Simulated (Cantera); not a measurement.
# Adiabatic ignition

An adiabatic, constant-pressure homogeneous reactor starts with 3.62 % CH4, 0.435 % H2, 20.2 % O2, 75.8 % N2, equivalence ratio 0.37, at 1800 K and 1.01 bar.

Cantera simulation using GRI-Mech 3.0 (53 species, 325 reactions); the numbers are that mechanism's predictions, not measurements.

| t (s) | T (K) | x CH4 | x H2 | x O2 | x O | x CH2CO | x OH | x H2O2 |
|---|---|---|---|---|---|---|---|---|
| 2.00e-6 | 1800 | 0.0362 | 0.00435 | 0.202 | 5.75e-7 | <1e-12 | 1.05e-6 | 7.70e-9 |
| 7.43e-6 | 1800 | 0.0362 | 0.00435 | 0.202 | 1.06e-6 | 2.20e-12 | 2.18e-6 | 3.84e-8 |
| 2.76e-5 | 1800 | 0.0359 | 0.00435 | 0.202 | 4.42e-6 | 4.82e-9 | 1.01e-5 | 1.82e-7 |
| 0.000102 | 2210 | <1e-12 | 0.00342 | 0.125 | 0.0161 | 1.01e-10 | 0.0141 | 1.37e-7 |
| 0.000381 | 2427 | <1e-12 | 0.00170 | 0.123 | 0.00748 | <1e-12 | 0.0120 | 1.18e-7 |
| 0.00141 | 2478 | <1e-12 | 0.00107 | 0.123 | 0.00458 | <1e-12 | 0.00991 | 1.66e-7 |
| 0.00525 | 2474 | <1e-12 | 0.00105 | 0.122 | 0.00444 | <1e-12 | 0.00973 | 1.64e-7 |
| 0.0195 | 2463 | <1e-12 | 0.00101 | 0.119 | 0.00414 | <1e-12 | 0.00935 | 1.59e-7 |
| 0.0725 | 2456 | <1e-12 | 0.000989 | 0.117 | 0.00397 | <1e-12 | 0.00911 | 1.55e-7 |
| 0.269 | 2456 | <1e-12 | 0.000988 | 0.117 | 0.00396 | <1e-12 | 0.00911 | 1.55e-7 |
| 1.00 | 2456 | <1e-12 | 0.000988 | 0.117 | 0.00396 | <1e-12 | 0.00911 | 1.55e-7 |
x: mole fraction; the columns are a selection and need not sum to one.

| Quantity | Value |
|---|---|
| time of steepest temperature rise | 86.2 µs |
| temperature at 1.00 s | 2456 K |
| equilibrium temperature | 2456 K |
| x(CH4) at 1.00 s | <1e-12 (gas-phase equilibrium <1e-12) |
| x(H2) at 1.00 s | 0.000988 (gas-phase equilibrium 0.000988) |
| x(O2) at 1.00 s | 0.117 (gas-phase equilibrium 0.117) |
